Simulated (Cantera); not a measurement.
Standard-state values (1 bar) from the NASA 1993 polynomials, evaluated with Cantera. Values are per mole of reaction as written; species without (g) are pure solids or liquids, kept so even where they would boil at 1 bar.

Between 300 and 2448 K, where is each reaction favourable under standard conditions?
- H2O2(g) + Ba → Ba(OH)2


- H2O2(g) + Ba → Ba(OH)2: ΔG° is -753 kJ at 300 K and -489 kJ at 2448 K; it stays negative (K > 1). ΔH° is -730 kJ and ΔS° -98 J/K at 2448 K.
